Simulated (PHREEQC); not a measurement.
Part of a PHREEQC output (ion-association model, phreeqc.dat) (species under 1e-09 mol/kgw left out):

```
Initial solution 1.

-----------------------------Solution composition------------------------------

	Elements           Molality       Moles

	Cl                2.900e-01   2.900e-01
	Fe(2)             1.300e-01   1.300e-01
	Na                2.900e-01   2.900e-01
	S(6)              1.710e-01   1.710e-01
	Zn                4.100e-02   4.100e-02

----------------------------Description of solution----------------------------

                                       pH  =   5.332      Charge balance
                                       pe  =   4.000
    Specific Conductance (µS/cm,  59°C)  = 62406
                        Density (g/cm³)  =   1.02071
                               Volume (L)  =   1.02215
                        Activity of water  =   0.986
                 Ionic strength (mol/kgw)  =   6.255e-01
                       Mass of water (kg)  =   1.000e+00
                 Total alkalinity (eq/kg)  =  -1.508e-15
                       Temperature (°C)  =  59.00
                  Electrical balance (eq)  =  -1.123e-13
 Percent error, 100*(Cat-|An|)/(Cat+|An|)  =  -0.00
                               Iterations  =   7
                                  Total H  = 1.110125e+02
                                  Total O  = 5.619025e+01

----------------------------Distribution of species----------------------------

                                               Log       Log       Log    mole V
   Species          Molality    Activity  Molality  Activity     Gamma  cm³/mol

   H+              6.246e-06   4.657e-06    -5.204    -5.332    -0.127      0.00
   OH-             3.242e-08   1.936e-08    -7.489    -7.713    -0.224     -2.26
   H2O             5.551e+01   9.862e-01     1.744    -0.006     0.000     18.31
Cl            2.900e-01
   Cl-             2.729e-01   1.685e-01    -0.564    -0.773    -0.209     18.98
   ZnCl+           8.652e-03   5.342e-03    -2.063    -2.272    -0.209      5.67
   FeCl+           4.897e-03   3.561e-03    -2.310    -2.448    -0.138     (0)
   ZnCl2           9.229e-04   1.066e-03    -3.035    -2.972     0.063     57.33
   ZnCl3-          3.920e-04   2.421e-04    -3.407    -3.616    -0.209     14.83
   ZnCl4-2         1.438e-04   2.604e-05    -3.842    -4.584    -0.742    154.17
   ZnOHCl          3.137e-06   3.623e-06    -5.503    -5.441     0.063     (0)
Fe(2)         1.300e-01
   Fe+2            7.099e-02   1.531e-02    -1.149    -1.815    -0.666    -19.19
   FeSO4           5.410e-02   6.248e-02    -1.267    -1.204     0.063     -4.98
   FeCl+           4.897e-03   3.561e-03    -2.310    -2.448    -0.138     (0)
   FeOH+           1.537e-05   1.003e-05    -4.813    -4.999    -0.186     (0)
   FeHSO4+         3.451e-06   2.510e-06    -5.462    -5.600    -0.138     (0)
Na            2.900e-01
   Na+             2.675e-01   1.868e-01    -0.573    -0.729    -0.156      0.50
   NaSO4-          2.246e-02   1.493e-02    -1.649    -1.826    -0.177     19.56
S(6)          1.710e-01
   SO4-2           7.687e-02   1.314e-02    -1.114    -1.881    -0.767     19.97
   FeSO4           5.410e-02   6.248e-02    -1.267    -1.204     0.063     -4.98
   NaSO4-          2.246e-02   1.493e-02    -1.649    -1.826    -0.177     19.56
   ZnSO4           1.034e-02   1.194e-02    -1.985    -1.923     0.063     18.05
   Zn(SO4)2-2      3.605e-03   1.008e-03    -2.443    -2.996    -0.553      9.72
   HSO4-           1.876e-05   1.364e-05    -4.727    -4.865    -0.138     42.27
   FeHSO4+         3.451e-06   2.510e-06    -5.462    -5.600    -0.138     (0)
Zn            4.100e-02
   Zn+2            1.693e-02   3.065e-03    -1.771    -2.514    -0.742    -25.49
   ZnSO4           1.034e-02   1.194e-02    -1.985    -1.923     0.063     18.05
   ZnCl+           8.652e-03   5.342e-03    -2.063    -2.272    -0.209      5.67
   Zn(SO4)2-2      3.605e-03   1.008e-03    -2.443    -2.996    -0.553      9.72
   ZnCl2           9.229e-04   1.066e-03    -3.035    -2.972     0.063     57.33
   ZnCl3-          3.920e-04   2.421e-04    -3.407    -3.616    -0.209     14.83
   ZnCl4-2         1.438e-04   2.604e-05    -3.842    -4.584    -0.742    154.17
   ZnOH+           9.911e-06   7.207e-06    -5.004    -5.142    -0.138     (0)
   ZnOHCl          3.137e-06   3.623e-06    -5.503    -5.441     0.063     (0)
   Zn(OH)2         1.498e-09   1.731e-09    -8.824    -8.762     0.063     (0)

------------------------------Saturation indices-------------------------------

  Phase               SI** log IAP   log K(332 K,   1 atm)

  H2(g)           -18.81    -21.95   -3.14  H2
  H2O(g)           -0.73     -0.01    0.73  H2O
  Halite           -3.10     -1.50    1.59  NaCl
  Melanterite      -1.86     -3.74   -1.88  FeSO4:7H2O
  O2(g)           -35.59    -38.65   -3.06  O2
  Zn(OH)2(e)       -3.36      8.14   11.50  Zn(OH)2

**For a gas, SI = log10(fugacity). Fugacity = pressure * phi / 1 atm.
  For ideal gases, phi = 1.
```

Question: What share of the Zn does its main species hold, and what mean charge does dissolved Zn carry?

Answer: Zn+2 holds 41 % of the Zn; over all its species the charge per Zn is 0.84.

This is a speciation only: nothing precipitates in the calculation. Constants without temperature data keep their 25 °C values here. Rows of some solids may be left out of the saturation table. The pe isn't typed and stays at its default of 4, so the indices of metals, sulfur and redox gases mean little. The printed conductance leaves out ions that have no diffusion coefficient in the database. Solids whose constants lack an enthalpy keep their 25 °C log K in the table.
